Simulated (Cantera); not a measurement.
Input: 1 mol C₂H₄, 0.013 mol O₂, 12 mol N₂, equilibrated at 2948 K and 1.70 mbar.

These are equilibrium values from Cantera (NASA tables, ideal gas, pure condensed phases), not measurements of a reactor. Candidate condensed phases: C, C₆H₆, C₇H₈, C₈H₁₈, H₂O; 136 gas species. Kinetics and transport are ignored.

Base state: N₂ 0.700, H 0.222, CN 0.0285, C₃ 0.0207, C 0.0105, HCN 0.00608, H₂ 0.00465, C₂ 0.00357 (mole fractions); condensed: gas only.

### Question
What changes in the equilibrium state with this change: temperature from 2948 K to 2023 K?

### Answer
| species | before | after |
|---|---|---|
| N₂ | 0.700 | 0.846 |
| H₂ | 0.00465 | 0.130 |
| H | 0.222 | 0.0166 |
| C₃ | 0.0207 | 2.85e-8 |
| C | 0.0105 | 2.92e-8 |
| CN | 0.0285 | 1.69e-5 |
| C₂ | 0.00357 | 2.42e-9 |
| C₅ | 0.000110 | <1e-9 |
| C(graphite), mol | 0 | 1.89 |

### Question
What changes in the equilibrium state with this change: temperature from 2948 K to 2200 K?

### Answer
```
species             before     after
----------------  --------  --------
N₂                   0.700     0.831
H₂                 0.00465     0.111
H                    0.222    0.0456
C₃                  0.0207   1.42e-6
C                   0.0105   8.98e-7
CN                  0.0285  0.000134
C₅                0.000110     <1e-9
C₄                 3.52e-5     <1e-9
C₂                 0.00357   1.24e-7
CNC                3.40e-5   8.82e-9
C(graphite), mol         0      1.82
```

### Question
What changes in the equilibrium state with this change: pressure from 1.70 mbar to 14.0 bar?

### Answer
| species | before | after |
|---|---|---|
| N₂ | 0.700 | 0.819 |
| H₂ | 0.00465 | 0.0997 |
| HCN | 0.00608 | 0.0521 |
| H | 0.222 | 0.0113 |
| C | 0.0105 | 2.19e-6 |
| C₃ | 0.0207 | 1.27e-5 |
| CN | 0.0285 | 0.000581 |
| CH₃ | 1.36e-9 | 2.09e-5 |
| CH₄ | <1e-9 | 1.15e-5 |
| C₂ | 0.00357 | 1.27e-6 |
| C(graphite), mol | 0 | 0.917 |
